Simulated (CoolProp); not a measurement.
The fluid at 259.01 K and 0.0465 MPa expands adiabatically to 0.0103 MPa with isentropic efficiency 0.85. The same conditions are run with several fluids, on thermodynamics alone (safety and materials aside).

Computed with CoolProp (reference Helmholtz-energy equation of state of each fluid (trans-2-butene: Lemmon 2005; R22: Kamei 1995; R407C: Lemmon 2003; R1234ze(E): Thol 2016)). Blends and air are pseudo-pure fits.

Rank trans-2-butene, R22, R407C, R1234ze(E) by work (kJ/kg), highest first.

trans-2-butene (44.7), R407C (28.7), R22 (28.0), R1234ze(E) (22.3)

| fluid | final temperature (K) | final phase | final density (kg/m³) |
|---|---|---|---|
| trans-2-butene | 226.1 | two-phase, vapour fraction 0.996 | 0.312 |
| R22 | 209.1 | gas | 0.515 |
| R407C | 218.1 | gas | 0.492 |
| R1234ze(E) | 229.6 | gas | 0.619 |
